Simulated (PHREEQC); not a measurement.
Part of a PHREEQC output (ion-association model, phreeqc.dat) (species under 1e-09 mol/kgw left out):

```
Initial solution 1.

-----------------------------Solution composition------------------------------

	Elements           Molality       Moles

	Cl                5.200e-01   5.200e-01
	Fe(2)             2.600e-01   2.600e-01

----------------------------Description of solution----------------------------

                                       pH  =   5.366      Charge balance
                                       pe  =   4.000
    Specific Conductance (µS/cm,  25°C)  = 36359
                        Density (g/cm³)  =   1.02534
                               Volume (L)  =   1.00743
                        Activity of water  =   0.987
                 Ionic strength (mol/kgw)  =   7.214e-01
                       Mass of water (kg)  =   1.000e+00
                 Total alkalinity (eq/kg)  =   1.152e-16
                       Temperature (°C)  =  25.00
                  Electrical balance (eq)  =   1.166e-12
 Percent error, 100*(Cat-|An|)/(Cat+|An|)  =   0.00
                               Iterations  =   6
                                  Total H  = 1.110124e+02
                                  Total O  = 5.550622e+01

----------------------------Distribution of species----------------------------

                                               Log       Log       Log    mole V
   Species          Molality    Activity  Molality  Activity     Gamma  cm³/mol

   H+              5.715e-06   4.302e-06    -5.243    -5.366    -0.123      0.00
   OH-             3.848e-09   2.323e-09    -8.415    -8.634    -0.219     -2.55
   H2O             5.551e+01   9.872e-01     1.744    -0.006     0.000     18.07
Cl            5.200e-01
   Cl-             4.907e-01   3.075e-01    -0.309    -0.512    -0.203     18.81
   FeCl+           2.929e-02   2.202e-02    -1.533    -1.657    -0.124     (0)
Fe(2)         2.600e-01
   Fe+2            2.307e-01   5.189e-02    -0.637    -1.285    -0.648    -20.67
   FeCl+           2.929e-02   2.202e-02    -1.533    -1.657    -0.124     (0)
   FeOH+           5.711e-06   3.766e-06    -5.243    -5.424    -0.181     (0)

------------------------------Saturation indices-------------------------------

  Phase               SI** log IAP   log K(298 K,   1 atm)

  H2(g)           -18.78    -21.88   -3.10  H2
  H2O(g)           -1.51     -0.01    1.50  H2O
  O2(g)           -45.73    -48.63   -2.89  O2

**For a gas, SI = log10(fugacity). Fugacity = pressure * phi / 1 atm.
  For ideal gases, phi = 1.
```

Task: What share of the Fe does its main species hold, and what mean charge does dissolved Fe carry?

Result: Fe+2 holds 89 % of the Fe; over all its species the charge per Fe is 1.89.

Precipitation was switched off in this run. Caution: at this ionic strength the ion-association model is outside its range; a Pitzer model would be the better tool where its parameters exist. Rows of some solids may be left out of the saturation table. The pe isn't typed and stays at its default of 4, so the indices of metals, sulfur and redox gases mean little. The printed conductance leaves out ions that have no diffusion coefficient in the database.
